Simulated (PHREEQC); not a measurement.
Part of a PHREEQC output (ion-association model, wateq4f.dat) (species under 1e-09 mol/kgw left out):

```
Initial solution 1.

-----------------------------Solution composition------------------------------

	Elements           Molality       Moles

	Cl                7.603e-02   7.603e-02
	Li                3.400e-05   3.400e-05
	Na                2.000e-03   2.000e-03
	S(6)              1.000e-03   1.000e-03

----------------------------Description of solution----------------------------

                                       pH  =   1.200      Charge balance
                                       pe  =   4.000
                        Activity of water  =   0.997
                 Ionic strength (mol/kgw)  =   7.759e-02
                       Mass of water (kg)  =   1.000e+00
                 Total alkalinity (eq/kg)  =  -7.600e-02
                       Temperature (°C)  =  15.00
                  Electrical balance (eq)  =  -1.160e-17
 Percent error, 100*(Cat-|An|)/(Cat+|An|)  =  -0.00
                               Iterations  =   9
                                  Total H  = 1.110884e+02
                                  Total O  = 5.551022e+01

----------------------------Distribution of species----------------------------

                                               Log       Log       Log    mole V
   Species          Molality    Activity  Molality  Activity     Gamma  cm³/mol

   H+              7.528e-02   6.308e-02    -1.123    -1.200    -0.077      0.00
   H2O             5.551e+01   9.974e-01     1.744    -0.001     0.000     18.03
Cl            7.603e-02
   Cl-             7.603e-02   5.973e-02    -1.119    -1.224    -0.105     (0)
Li            3.400e-05
   Li+             3.398e-05   2.760e-05    -4.469    -4.559    -0.090     (0)
   LiSO4-          1.727e-08   1.385e-08    -7.763    -7.859    -0.096     (0)
Na            2.000e-03
   Na+             1.999e-03   1.600e-03    -2.699    -2.796    -0.097     (0)
   NaSO4-          1.071e-06   8.632e-07    -5.970    -6.064    -0.094     (0)
S(6)          1.000e-03
   HSO4-           7.186e-04   5.719e-04    -3.144    -3.243    -0.099     (0)
   SO4-2           2.803e-04   1.149e-04    -3.552    -3.940    -0.387     (0)
   NaSO4-          1.071e-06   8.632e-07    -5.970    -6.064    -0.094     (0)
   LiSO4-          1.727e-08   1.385e-08    -7.763    -7.859    -0.096     (0)

------------------------------Saturation indices-------------------------------

  Phase               SI** log IAP   log K(288 K,   1 atm)

  H2(g)           -10.40    -13.51   -3.11  H2
  H2O(g)           -1.78     -0.00    1.78  H2O
  Halite           -5.58     -4.02    1.56  NaCl
  Mirabilite       -7.95     -9.54   -1.60  Na2SO4:10H2O
  O2(g)           -65.90    -68.71   -2.81  O2
  Thenardite       -9.37     -9.53   -0.16  Na2SO4

**For a gas, SI = log10(fugacity). Fugacity = pressure * phi / 1 atm.
  For ideal gases, phi = 1.
```

What share of the S does its main species hold, and what mean charge does dissolved S carry?

HSO4- holds 72 % of the S; over all its species the charge per S is -1.28.

No solid was allowed to form. Rows of some solids may be left out of the saturation table. The pe isn't typed and stays at its default of 4, so the indices of metals, sulfur and redox gases mean little. Solids whose constants lack an enthalpy keep their 25 °C log K in the table.
